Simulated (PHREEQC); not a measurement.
Reverse-osmosis permeate (model solution)

A made-up water analysis in mg/L, 20 °C, pH 5.65, pe 8.5:

```
constituent            mg/L
------------------  -------
Na                     4.19
K                      1.36
Ca                     5.53
Mg                    0.942
Cl                     8.99
S(6) as SO4            8.01
Alkalinity as HCO3      8.4
Sr                    0.586
Zn                  0.00535
```

Valence states are taken as typed.

All values are PHREEQC results (ion-association model, phreeqc.dat), not measurements.

Each row changes one thing in this solution. No solid was allowed to form.

| case | CO2 (mol/kgw) | HSO4- (mol/kgw) | CO3-2 (mol/kgw) | MgOH+ (mol/kgw) | ZnOH+ (mol/kgw) | SI of Celestite (SrSO4) | SI of Gypsum (CaSO4:2H2O) |
|---|---|---|---|---|---|---|---|
| as made | 0.000730 | 1.44e-8 | 2.89e-9 | 3.56e-11 | 2.40e-11 | -2.75 | -3.49 |
| temperature from 20 to 70 °C at the same typed pH | 0.000613 | 4.83e-8 | 5.15e-9 | 1.86e-9 | … | -2.47 | -3.39 |
| Mg from 0.942 to 2.83 mg/L | 0.000727 | 1.42e-8 | … | 1.06e-10 | … | -2.76 | … |
| pH from 5.65 to 6.15 at the same alkalinity | 0.000228 | 4.57e-9 | … | 1.12e-10 | 7.59e-11 | -2.75 | -3.49 |

### Question
Fill in the missing entries.

### Answer

- temperature from 20 to 70 °C at the same typed pH, ZnOH+ (mol/kgw): 6.69e-10
- Mg from 0.942 to 2.83 mg/L, CO3-2 (mol/kgw): 2.91e-9
- Mg from 0.942 to 2.83 mg/L, ZnOH+ (mol/kgw): 2.39e-11
- Mg from 0.942 to 2.83 mg/L, SI of Gypsum (CaSO4:2H2O): -3.50
- pH from 5.65 to 6.15 at the same alkalinity, CO3-2 (mol/kgw): 9.04e-9

Constants without temperature data keep their 25 °C values here.
